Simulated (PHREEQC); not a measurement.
Na2CO3 is added in steps, without added water, to 1 kg of water holding 0.0099 mol HF, 0.00017 mol NH4HF2 and 0.00023 mol (NH4)2SiF6, at 25 °C. Oxygen is held at 0.21 atm. CO2 from the air is kept out. Precipitation was switched off in this run.

Base run: PHREEQC, ion-association model, wateq4f.dat. Each further column changes one thing. The table gives H4SiO4 (mol/kgw).

| Na2CO3 added (mol) | base | Davies equation for every ion | metal-ligand complexes left out | Debye-Hückel limiting law | database phreeqc.dat |
|---|---|---|---|---|---|
| 0 | 3.89e-8 | 3.86e-8 | 3.89e-8 | 3.83e-8 | 3.31e-8 |
| 0.001 | 3.34e-8 | 3.32e-8 | 3.34e-8 | 3.29e-8 | ___ |
| 0.0025 | 6.00e-8 | 5.96e-8 | ___ | 5.91e-8 | ___ |
| 0.0035 | 2.30e-7 | 2.28e-7 | 2.29e-7 | 2.26e-7 | ___ |
| 0.005 | 8.95e-5 | 8.92e-5 | 8.93e-5 | 8.89e-5 | 8.93e-5 |
| 0.006 | 0.000230 | 0.000230 | 0.000230 | 0.000230 | 0.000230 |
| 0.0075 | 0.000230 | 0.000230 | 0.000230 | 0.000230 | 0.000230 |
| 0.0085 | 0.000230 | 0.000230 | 0.000230 | 0.000230 | 0.000230 |
| 0.01 | 0.000229 | 0.000229 | 0.000229 | 0.000229 | 0.000229 |
| 0.011 | 0.000225 | 0.000225 | 0.000225 | 0.000225 | 0.000225 |
| 0.0125 | 0.000190 | 0.000190 | ___ | 0.000192 | 0.000190 |
| 0.0135 | 0.000170 | 0.000171 | ___ | 0.000173 | 0.000170 |
| 0.015 | 0.000147 | 0.000148 | ___ | 0.000151 | 0.000147 |
| 0.016 | 0.000135 | 0.000137 | 0.000123 | 0.000140 | 0.000135 |

Some entries are withheld; supply them.


- 0.001, database phreeqc.dat: 2.94e-8
- 0.0025, metal-ligand complexes left out: 5.97e-8
- 0.0025, database phreeqc.dat: 5.54e-8
- 0.0035, database phreeqc.dat: 2.19e-7
- 0.0125, metal-ligand complexes left out: 0.000184
- 0.0135, metal-ligand complexes left out: 0.000161
- 0.015, metal-ligand complexes left out: 0.000136

SiF6-2 is the database's only silicon fluoride. phreeqc.dat and wateq4f.dat share most of their constants, so their agreement is no independent check.
